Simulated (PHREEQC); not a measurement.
Part of a PHREEQC output (ion-association model, phreeqc.dat) (species under 1e-09 mol/kgw left out):

```
Initial solution 1.

-----------------------------Solution composition------------------------------

	Elements           Molality       Moles

	Cd                1.700e-01   1.700e-01
	N(5)              3.400e-01   3.400e-01

----------------------------Description of solution----------------------------

                                       pH  =   5.457      Charge balance
                                       pe  =   4.000
    Specific Conductance (µS/cm,  25°C)  = 24028
                        Density (g/cm³)  =   1.02952
                               Volume (L)  =   1.01037
                        Activity of water  =   0.992
                 Ionic strength (mol/kgw)  =   4.555e-01
                       Mass of water (kg)  =   1.000e+00
                 Total alkalinity (eq/kg)  =   3.736e-17
                       Temperature (°C)  =  25.00
                  Electrical balance (eq)  =   4.134e-15
 Percent error, 100*(Cat-|An|)/(Cat+|An|)  =   0.00
                               Iterations  =   6
                                  Total H  = 1.110124e+02
                                  Total O  = 5.652622e+01

----------------------------Distribution of species----------------------------

                                               Log       Log       Log    mole V
   Species          Molality    Activity  Molality  Activity     Gamma  cm³/mol

   H+              4.548e-06   3.491e-06    -5.342    -5.457    -0.115      0.00
   OH-             4.493e-09   2.876e-09    -8.347    -8.541    -0.194     -3.01
   H2O             5.551e+01   9.918e-01     1.744    -0.004     0.000     18.07
Cd            1.700e-01
   Cd+2            1.427e-01   4.085e-02    -0.845    -1.389    -0.543    -17.66
   CdNO3+          2.726e-02   1.994e-02    -1.564    -1.700    -0.136     18.23
   Cd2OH+3         3.224e-06   1.932e-07    -5.492    -6.714    -1.222     (0)
   CdOH+           1.320e-06   9.655e-07    -5.879    -6.015    -0.136     (0)
N(5)          3.400e-01
   NO3-            3.127e-01   1.943e-01    -0.505    -0.712    -0.207     30.14
   CdNO3+          2.726e-02   1.994e-02    -1.564    -1.700    -0.136     18.23

------------------------------Saturation indices-------------------------------

  Phase               SI** log IAP   log K(298 K,   1 atm)

  Cd(OH)2          -4.13      9.52   13.65  Cd(OH)2
  H2(g)           -18.96    -22.06   -3.10  H2
  H2O(g)           -1.51     -0.00    1.50  H2O
  O2(g)           -45.37    -48.26   -2.89  O2

**For a gas, SI = log10(fugacity). Fugacity = pressure * phi / 1 atm.
  For ideal gases, phi = 1.
```

Q: What share of the Cd does its main species hold, and what mean charge does dissolved Cd carry?

A: Cd+2 holds 84 % of the Cd; over all its species the charge per Cd is 1.84.

No solid was allowed to form. Complexes and solids missing from the database can't appear. Rows of some solids may be left out of the saturation table. The pe isn't typed and stays at its default of 4, so the indices of metals, sulfur and redox gases mean little. The printed conductance leaves out ions that have no diffusion coefficient in the database.
